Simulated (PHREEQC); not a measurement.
Predominance of Mn at 25 °C: total Mn 1e-06 mol/kgw, S(6) 0.00032, C(4) 0.035, in an inert sodium salt; pH is set by adding NaOH or an inert acid, and the ionic strength runs from 0.11 to 0.29 mol/kgw over the map. No CO2 enters from the air. The second axis is pe, inside the stability field of water, with full redox equilibrium; C(-4) is shut off. The run lets Rhodochrosite, Pyrochroite, MnS(Green), Pyrolusite, Manganite, Hausmannite, Bixbyite precipitate or redissolve, and no other solid.  Each point names the form that holds most of the Mn.

Model: ion-association model, wateq4f.dat, run in PHREEQC.

### Question
At pe = 8, how does the predominant form change with pH (grid from 1 to 12, step 1)?

### Answer
Mn+2 at pH 1 to 6; MnHCO3+ at pH 7; MnCO3 (aq) at pH 8; Pyrolusite (solid) at pH 9 to 12.

### Question
At pe = 6.5, how does the predominant form change with pH (grid from 1 to 13, step 1)?

### Answer
Mn+2 at pH 1 to 6; MnHCO3+ at pH 7; MnCO3 (aq) at pH 8; Bixbyite (solid) at pH 9; Pyrolusite (solid) at pH 10 to 13.

Phases and species missing from the database can't appear, and slow reactions may keep a real system off this map.
